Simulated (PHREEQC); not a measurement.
PHREEQC input (ion-association model, wateq4f.dat):

```
SOLUTION 1
  temp 25
  units mol/kgw
  pH 7 charge
  N(-3) 0.0051
  Si 0.00013
  K 0.34026
  C(4) 0.17
END
```

Output (species under 1e-12 mol/kgw left out):

```
Initial solution 1.

-----------------------------Solution composition------------------------------

	Elements           Molality       Moles

	C(4)              1.700e-01   1.700e-01
	K                 3.403e-01   3.403e-01
	N(-3)             5.100e-03   5.100e-03
	Si                1.300e-04   1.300e-04

----------------------------Description of solution----------------------------

                                       pH  =  11.444      Charge balance
                                       pe  =   4.000
                        Activity of water  =   0.991
                 Ionic strength (mol/kgw)  =   5.061e-01
                       Mass of water (kg)  =   1.000e+00
                 Total alkalinity (eq/kg)  =   3.454e-01
                       Total CO2 (mol/kg)  =   1.700e-01
                       Temperature (°C)  =  25.00
                  Electrical balance (eq)  =  -8.171e-13
 Percent error, 100*(Cat-|An|)/(Cat+|An|)  =  -0.00
                               Iterations  =   9
                                  Total H  = 1.110367e+02
                                  Total O  = 5.602110e+01

----------------------------Distribution of species----------------------------

                                               Log       Log       Log    mole V
   Species          Molality    Activity  Molality  Activity     Gamma  cm³/mol

   OH-             4.368e-03   2.758e-03    -2.360    -2.559    -0.200     (0)
   H+              4.708e-12   3.597e-12   -11.327   -11.444    -0.117      0.00
   H2O             5.551e+01   9.912e-01     1.744    -0.004     0.000     18.07
C(4)          1.700e-01
   CO3-2           1.658e-01   3.784e-02    -0.780    -1.422    -0.642     (0)
   HCO3-           4.199e-03   2.902e-03    -2.377    -2.537    -0.160     (0)
   CO2             2.108e-08   2.368e-08    -7.676    -7.626     0.051     (0)
K             3.403e-01
   K+              3.403e-01   2.187e-01    -0.468    -0.660    -0.192     (0)
N(-3)         5.100e-03
   NH3             5.056e-03   5.056e-03    -2.296    -2.296     0.000     (0)
   NH4+            4.351e-05   3.192e-05    -4.361    -4.496    -0.135     (0)
Si            1.300e-04
   H3SiO4-         1.217e-04   7.905e-05    -3.915    -4.102    -0.188     (0)
   H2SiO4-2        6.550e-06   1.495e-06    -5.184    -5.825    -0.642     (0)
   H4SiO4          1.716e-06   1.928e-06    -5.765    -5.715     0.051     (0)

------------------------------Saturation indices-------------------------------

  Phase               SI** log IAP   log K(298 K,   1 atm)

  Chalcedony       -2.16     -5.71   -3.55  SiO2
  CO2(g)           -6.16     -7.63   -1.47  CO2
  Cristobalite     -2.12     -5.71   -3.59  SiO2
  H2(g)           -30.89    -34.04   -3.15  H2
  H2O(g)           -1.51     -0.00    1.51  H2O
  NH3(g)           -4.07     -2.30    1.77  NH3
  O2(g)           -21.42    -24.31   -2.89  O2
  Quartz           -1.73     -5.71   -3.98  SiO2
  Silicagel        -2.69     -5.71   -3.02  SiO2
  SiO2(a)          -3.00     -5.71   -2.71  SiO2

**For a gas, SI = log10(fugacity). Fugacity = pressure * phi / 1 atm.
  For ideal gases, phi = 1.
```

This is a speciation only: nothing precipitates in the calculation. Species that the database lacks are ignored. Rows of some solids may be left out of the saturation table. The pe isn't typed and stays at its default of 4, so the indices of metals, sulfur and redox gases mean little.
